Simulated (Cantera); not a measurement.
What does this Cantera script print?

```python
import numpy as np
import cantera as ct

gas_names = """
    CL2 TiCL4 CCL4 CL
""".split()
cond_names = """
    TiC(s) TiC(L) TiCL2(s) Ti(a) Ti(b) Ti(L) C(gr) TiCL3(s)
""".split()


# ... load() reads the species with a 1 bar reference pressure and builds the phases ...
species = {s.name: s for s in load("nasa_gas.yaml", gas_names) + load("nasa_condensed.yaml", cond_names)}
# Each term lists the table entries of one substance; the one whose range holds T is used.
reactions = {
    '4 Cl2(g) + TiC = TiCl4(g) + CCl4(g)':
        [(-4, ['CL2']), (-1, ['TiC(s)', 'TiC(L)']), (1, ['TiCL4']), (1, ['CCL4'])],
    'TiCl2 = 2 Cl(g) + Ti':
        [(-1, ['TiCL2(s)']), (2, ['CL']), (1, ['Ti(a)', 'Ti(b)', 'Ti(L)'])],
    'TiC + 3 Cl(g) = C + TiCl3':
        [(-1, ['TiC(s)', 'TiC(L)']), (-3, ['CL']), (1, ['C(gr)']), (1, ['TiCL3(s)'])],
    '6 TiCl3 + TiC = CCl4(g) + 7 TiCl2':
        [(-6, ['TiCL3(s)']), (-1, ['TiC(s)', 'TiC(L)']), (1, ['CCL4']), (7, ['TiCL2(s)'])],
}


def pick(names, T):
    return next(species[n] for n in names if species[n].thermo.min_temp <= T <= species[n].thermo.max_temp)


results = []
for label, terms in reactions.items():
    print(label)
    print("     T/K   dH/kJ  dS/(J/K)   dG/kJ   log10 K")
    for T in [448, 548, 648, 748, 848, 948]:
        used = [(nu, pick(names, T)) for nu, names in terms]
        dH = sum(nu * s.thermo.h(T) for nu, s in used) / 1e6
        dS = sum(nu * s.thermo.s(T) for nu, s in used) / 1e3
        dG = dH - T * dS / 1e3
        logK = -dG * 1e6 / (ct.gas_constant * T * np.log(10))
        results.append((label, T, dH, dS, dG, logK, [s.name for _, s in used]))
        print(f"{T:8g} {dH:8.1f} {dS:8.1f} {dG:8.1f} {logK:8.2f}")
```

Output:

```
4 Cl2(g) + TiC = TiCl4(g) + CCl4(g)
     T/K   dH/kJ  dS/(J/K)   dG/kJ   log10 K
     448   -673.4   -247.6   -562.5    65.58
     548   -672.4   -245.6   -537.8    51.26
     648   -671.3   -243.8   -513.4    41.38
     748   -670.2   -242.2   -489.1    34.15
     848   -669.2   -240.9   -464.9    28.64
     948   -668.1   -239.7   -440.9    24.29
TiCl2 = 2 Cl(g) + Ti
     T/K   dH/kJ  dS/(J/K)   dG/kJ   log10 K
     448    757.8    273.1    635.5   -74.09
     548    757.5    272.4    608.2   -57.97
     648    757.0    271.7    581.0   -46.83
     748    756.5    270.9    553.9   -38.68
     848    755.8    270.0    526.8   -32.45
     948    755.0    269.1    499.9   -27.54
TiC + 3 Cl(g) = C + TiCl3
     T/K   dH/kJ  dS/(J/K)   dG/kJ   log10 K
     448   -901.0   -372.7   -734.0    85.58
     548   -900.8   -372.3   -696.8    66.41
     648   -900.5   -371.9   -659.6    53.16
     748   -900.1   -371.2   -622.4    43.46
     848   -899.4   -370.4   -585.3    36.05
     948   -898.5   -369.4   -548.3    30.21
6 TiCl3 + TiC = CCl4(g) + 7 TiCl2
     T/K   dH/kJ  dS/(J/K)   dG/kJ   log10 K
     448    805.5     45.0    785.4   -91.57
     548    803.7     41.3    781.1   -74.45
     648    802.6     39.4    777.1   -62.64
     748    802.2     38.8    773.2   -53.99
     848    802.3     38.9    769.3   -47.38
     948    803.1     39.8    765.3   -42.17
```

Source: NASA polynomial tables (part measured, part estimated), evaluated in Cantera. TiC: taken at fixed stoichiometry. Condensed species are held in their standard states even where they would react or evaporate.
